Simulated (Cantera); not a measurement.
Cantera with NASA thermochemical tables; ideal gases at 1 bar, condensed phases pure. Values are per mole of reaction as written; species without (g) are pure solids or liquids, kept so even where they would boil at 1 bar. TiO: taken at fixed stoichiometry.

2 TiCl4(g) + O2(g) = 2 TiO + 8 Cl(g)

| T (K) | ΔH° (kJ) | ΔS° (J/K) | ΔG° (kJ) | log10 K |
|---|---|---|---|---|
| 448 | … | … | … | … |
| 473 | … | … | … | … |
| 498 | … | … | … | … |
| 523 | … | … | … | … |
| 548 | 1421.1 | 499.5 | 1147.4 | -109.37 |

Q: What belongs in the gaps?

A: 
- 448, ΔH° (kJ): 1417.0
- 448, ΔS° (J/K): 491.2
- 448, ΔG° (kJ): 1196.9
- 448, log10 K: -139.55
- 473, ΔH° (kJ): 1418.0
- 473, ΔS° (J/K): 493.3
- 473, ΔG° (kJ): 1184.6
- 473, log10 K: -130.82
- 498, ΔH° (kJ): 1419.0
- 498, ΔS° (J/K): 495.5
- 498, ΔG° (kJ): 1172.3
- 498, log10 K: -122.95
- 523, ΔH° (kJ): 1420.0
- 523, ΔS° (J/K): 497.5
- 523, ΔG° (kJ): 1159.8
- 523, log10 K: -115.84
